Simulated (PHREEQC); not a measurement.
Predominance of Cd at 25 °C: total Cd 0.001 mol/kgw, in an inert sodium salt; pH is set by adding NaOH or an inert acid, and the ionic strength runs from 0.0061 to 0.54 mol/kgw over the map. No CO2 enters from the air. The second axis is log10 of total C(4) in mol/kgw; Cd is present as Cd, under 0.21 atm of O2. Only these solids could form: Cd(OH)2, Otavite.  Each point names the form that holds most of the Cd.

The numbers come from PHREEQC with the ion-association model, wateq4f.dat.

```
log total C(4) | pH from 4 to 13 in steps of 0.56
    -1 | B  B  A  A  A  A  A  A  A  A  A  A  A  A  C  C  C
 -1.33 | B  B  A  A  A  A  A  A  A  A  A  A  A  A  C  C  C
 -1.67 | B  B  A  A  A  A  A  A  A  A  A  A  A  A  C  C  C
    -2 | B  B  A  A  A  A  A  A  A  A  A  A  A  A  C  C  C
 -2.33 | B  B  B  A  A  A  A  A  A  A  A  A  A  A  C  C  C
 -2.67 | B  B  B  A  A  A  A  A  A  A  A  A  A  A  C  C  C
    -3 | B  B  B  B  A  A  A  A  A  A  A  A  A  C  C  C  C
 -3.33 | B  B  B  B  B  B  B  B  B  C  C  C  C  C  C  C  C
 -3.67 | B  B  B  B  B  B  B  B  B  C  C  C  C  C  C  C  C
    -4 | B  B  B  B  B  B  B  B  B  C  C  C  C  C  C  C  C
 -4.33 | B  B  B  B  B  B  B  B  B  C  C  C  C  C  C  C  C
 -4.67 | B  B  B  B  B  B  B  B  B  C  C  C  C  C  C  C  C
    -5 | B  B  B  B  B  B  B  B  B  C  C  C  C  C  C  C  C
```

Key: A = Otavite (solid), B = Cd+2, C = Cd(OH)2 (solid).

Phases and species missing from the database can't appear, and slow reactions may keep a real system off this map.
